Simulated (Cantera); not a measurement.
Adiabatic ignition

An adiabatic, constant-pressure homogeneous reactor starts with 4.73 % C₂H₄, 20.0 % O₂, 75.2 % N₂, at 1250 K and 63000 Pa.

Cantera simulation using GRI-Mech 3.0 (53 species, 325 reactions); the numbers are that mechanism's predictions, not measurements. GRI-Mech 3.0 was tuned for natural gas; its chemistry of ethylene as a main component is partial and can be far from experiment.

```tsv
t (s)	T (K)	x C₂H₄	x O₂	x C₂H	x H₂	x H₂O₂	x C₂H₂	x CH₂CO
1.00e-5	1250	0.0473	0.200	<1e-12	2.04e-8	<1e-12	2.04e-8	1.38e-11
2.86e-5	1250	0.0473	0.200	<1e-12	5.83e-8	<1e-12	5.83e-8	2.04e-10
8.18e-5	1250	0.0473	0.200	<1e-12	1.77e-7	<1e-12	1.68e-7	2.12e-8
0.000234	1626	0.0161	0.151	1.23e-6	0.0122	2.59e-5	0.00168	0.00673
0.000669	2391	<1e-12	0.0652	<1e-12	0.00573	7.56e-8	<1e-12	<1e-12
0.00191	2550	<1e-12	0.0620	<1e-12	0.00348	1.20e-7	<1e-12	<1e-12
0.00548	2557	<1e-12	0.0601	<1e-12	0.00331	1.27e-7	<1e-12	<1e-12
0.0157	2551	<1e-12	0.0577	<1e-12	0.00329	1.23e-7	<1e-12	<1e-12
0.0448	2548	<1e-12	0.0566	<1e-12	0.00328	1.21e-7	<1e-12	<1e-12
0.128	2548	<1e-12	0.0566	<1e-12	0.00328	1.21e-7	<1e-12	<1e-12
0.367	2548	<1e-12	0.0566	<1e-12	0.00328	1.21e-7	<1e-12	<1e-12
1.05	2548	<1e-12	0.0566	<1e-12	0.00328	1.21e-7	<1e-12	<1e-12
3.00	2548	<1e-12	0.0566	<1e-12	0.00328	1.21e-7	<1e-12	<1e-12
```
x: mole fraction; the columns are a selection and need not sum to one.

```yaml
time_of_steepest_temperature_rise: 0.243 ms
temperature at 3.00 s: 2548 K
equilibrium_temperature: 2548 K
x(C₂H₄) at 3.00 s: <1e-12 (gas-phase equilibrium <1e-12)
x(O₂) at 3.00 s: 0.0566 (gas-phase equilibrium 0.0566)
x(C₂H) at 3.00 s: <1e-12 (gas-phase equilibrium <1e-12)
```
